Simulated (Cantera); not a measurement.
Cantera run:

```python
import numpy as np
import cantera as ct

gas_names = """
    O2 N2
""".split()
cond_names = """
    Cr(cr) CrN(s) Cr2N(s) Cr2O3(s)
""".split()


def load(file, names, dense=False):
    # The tables refer to 1 bar. Condensed volumes are neglected.
    table = {s.name: s for s in ct.Species.list_from_file(file)}
    out = []
    for n in names:
        d = dict(table[n].input_data)
        d["thermo"] = dict(d["thermo"], **{"reference-pressure": 1e5})
        if dense:
            d["equation-of-state"] = {"model": "constant-volume", "density": "1e6 g/cm^3"}
        out.append(ct.Species.from_dict(d))
    return out


species = {s.name: s for s in load("nasa_gas.yaml", gas_names) + load("nasa_condensed.yaml", cond_names)}
T = 1125
g = {n: (s.thermo.h(T) - T * s.thermo.s(T)) / (ct.gas_constant * T * np.log(10)) for n, s in species.items()}
valid = cond_names  # the entries whose range holds T


def stable(la, lb):
    # potentials (over RT ln 10) of the two non-metals from log10 p(O2) and log10 p(N2) in bar
    mu = {}
    mu["O"] = (g["O2"] + la) / 2
    mu["N"] = (g["N2"] + lb) / 2
    cost = {}
    for n in valid:
        c = species[n].composition
        cost[n] = (g[n] - sum(c.get(e, 0) * m for e, m in mu.items())) / c["Cr"]
    return min(cost, key=cost.get)


results = []
for lb in [0, -2, -4, -6, -8, -10, -12, -14, -16, -18]:
    row = [stable(la, lb) for la in [-38, -36.3, -34.7, -33, -31.4, -29.7, -28.1, -26.4, -24.8, -23.1, -21.5, -19.8, -18.2, -16.5, -14.9, -13.2, -11.6, -9.9, -8.3, -6.6, -5, -3.3, -1.7, 0]]
    results.append(row)
    print(f"{lb:6.1f}  " + " ".join(f"{valid.index(n):x}" for n in row))
print("key: " + ", ".join(f"{i:x} {n}" for i, n in enumerate(valid)))
```

Result:

```
   0.0  1 1 1 1 1 1 1 1 1 3 3 3 3 3 3 3 3 3 3 3 3 3 3 3
  -2.0  2 2 2 2 2 2 2 2 3 3 3 3 3 3 3 3 3 3 3 3 3 3 3 3
  -4.0  2 2 2 2 2 2 2 2 3 3 3 3 3 3 3 3 3 3 3 3 3 3 3 3
  -6.0  0 0 0 0 0 0 0 0 3 3 3 3 3 3 3 3 3 3 3 3 3 3 3 3
  -8.0  0 0 0 0 0 0 0 0 3 3 3 3 3 3 3 3 3 3 3 3 3 3 3 3
 -10.0  0 0 0 0 0 0 0 0 3 3 3 3 3 3 3 3 3 3 3 3 3 3 3 3
 -12.0  0 0 0 0 0 0 0 0 3 3 3 3 3 3 3 3 3 3 3 3 3 3 3 3
 -14.0  0 0 0 0 0 0 0 0 3 3 3 3 3 3 3 3 3 3 3 3 3 3 3 3
 -16.0  0 0 0 0 0 0 0 0 3 3 3 3 3 3 3 3 3 3 3 3 3 3 3 3
 -18.0  0 0 0 0 0 0 0 0 3 3 3 3 3 3 3 3 3 3 3 3 3 3 3 3
key: 0 Cr(cr), 1 CrN(s), 2 Cr2N(s), 3 Cr2O3(s)
```

Cantera with NASA thermochemical tables; ideal gases at 1 bar, condensed phases pure.
